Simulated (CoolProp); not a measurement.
A single-stage vapour-compression cycle with the fluid: evaporating at 242.15 K (dew point), condensing at 276.15 K (bubble point), superheat 0 K, subcooling 0 K, compressor efficiency 0.85, no pressure losses. The same conditions are run with several fluids, on thermodynamics alone (safety and materials aside).

The numbers come from the reference Helmholtz-energy equation of state of each fluid (R227EA: Lemmon 2016; cis-2-butene: Lemmon 2005; CH2F2 (R32): Tillner-Roth 1997; 1-butene: Lemmon 2005; n-butane: Bücker 2006; R1123: Akasaka 2020) in CoolProp.

| fluid | cooling COP | pressure ratio | discharge temperature (K) | refrigerating effect (kJ/kg) | volumetric capacity (kJ/m³) |
|---|---|---|---|---|---|
| R227EA | 5.04 | 4.25 | 276.1 | ? | 452 |
| cis-2-butene | ? | 4.58 | ? | ? | 228 |
| CH2F2 (R32) | 5.18 | 3.41 | 319.8 | 301 | 2210 |
| 1-butene | 5.41 | ? | 290.3 | 342 | 336 |
| n-butane | 5.38 | 4.30 | 284.7 | ? | 264 |
| R1123 | 5.00 | ? | ? | 154 | 2670 |

### Question
Complete the blanks.

### Answer

- R227EA, refrigerating effect (kJ/kg): 101
- cis-2-butene, cooling COP: 5.45
- cis-2-butene, discharge temperature (K): 295.8
- cis-2-butene, refrigerating effect (kJ/kg): 375
- 1-butene, pressure ratio: 4.16
- n-butane, refrigerating effect (kJ/kg): 335
- R1123, pressure ratio: 3.06
- R1123, discharge temperature (K): 291.8

The compression ends wet for: R227EA.
